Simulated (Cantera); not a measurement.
Charge: 1 mol TiCl4, 1.4 mol H2O, 4.8 mol N2, at 1398 K and 28.0 Pa.

Method: chemical equilibrium by Gibbs-energy minimisation in Cantera with the NASA 1993 tables (ideal gas, pure condensed phases). Candidate condensed phases: H2O, NH4Cl, Ti, TiCl2, TiCl3, TiCl4, TiN, TiO, TiO2, Ti2O3, Ti3O5, Ti4O7; 38 gas species. Rates play no part.

Base state: N2 0.603, HCl 0.351, TiCl4 0.0298, Cl 0.00808, TiCl3 0.00791, H2 0.000103, TiOCl2 2.52e-5, Cl2 2.33e-5 (mole fractions); condensed: TiO2(rutile).

Problem. What changes in the equilibrium state with this change: temperature from 1398 K to 1850 K?

Solution. 
```csv
species,before,after
N2,0.603,0.560
HCl,0.351,0.312
Cl,0.00808,0.0997
TiCl4,0.0298,0.000479
TiCl3,0.00791,0.0149
TiOCl,<1e-9,2.44e-5
TiO2,<1e-9,1.79e-5
TiO,<1e-9,1.45e-5
TiCl2,2.60e-6,0.00290
"TiO2(rutile), mol",0.700,0
"Ti3O5(s), mol",0,0.278
```
The tables' values for TiCl2, TiOCl are old estimates; treat these amounts as uncertain.
